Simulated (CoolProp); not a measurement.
A single-stage vapour-compression cycle with the fluid: evaporating at 311.15 K (dew point), condensing at 352.15 K (bubble point), superheat 2 K, subcooling 2 K, compressor efficiency 0.9, no pressure losses. The same conditions are run with several fluids, on thermodynamics alone (safety and materials aside).

Computed with CoolProp (reference Helmholtz-energy equation of state of each fluid (CF3OCH3 (HFE-143m): Akasaka 2012; R114: Platzer 1990; the fluoroketone C6F12O (FK-5-1-12): McLinden 2015; propane: Lemmon 2009; n-heptane: Span 2003; R245fa: Akasaka 2015)). The equations of Platzer and Polt are older, rougher fits.

Task: Rank CF3OCH3 (HFE-143m), R114, the fluoroketone C6F12O (FK-5-1-12), propane, n-heptane, R245fa by cooling COP, highest first.

Result: n-heptane (5.81), R245fa (5.52), R114 (5.29), CF3OCH3 (HFE-143m) (4.79), the fluoroketone C6F12O (FK-5-1-12) (4.64), propane (4.49)

```csv
fluid,pressure ratio,discharge temperature (K),refrigerating effect (kJ/kg),volumetric capacity (kJ/m³)
CF3OCH3 (HFE-143m),2.63,356.8,104,4080
R114,2.85,352.2,83.1,1920
the fluoroketone C6F12O (FK-5-1-12),3.80,352.2,48.8,422
propane,2.35,360.2,191,5390
n-heptane,4.90,352.2,268,118
R245fa,3.28,352.2,130,1700
```

The compression ends wet for: R114; the fluoroketone C6F12O (FK-5-1-12); n-heptane; R245fa.
